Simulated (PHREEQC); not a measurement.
Make-up at 25 °C: 0.023 mol/kgw Pb(NO3)2, 0.0023 mol/kgw NaNO3 and 0.00012 mol/kgw Na2SO4. Closed to the air; pH follows from the charge balance.

All values are PHREEQC results (ion-association model, phreeqc.dat), not measurements.

Task: Give the saturation index SI = log(IAP/K) of Pb(OH)2 (Pb(OH)2), Anglesite (PbSO4), before anything precipitates. Which could form?

Result: Pb(OH)2 -0.75; Anglesite +0.94. Supersaturated: Anglesite. (pH 4.76.)

A positive SI says that a solid can form, not how fast.
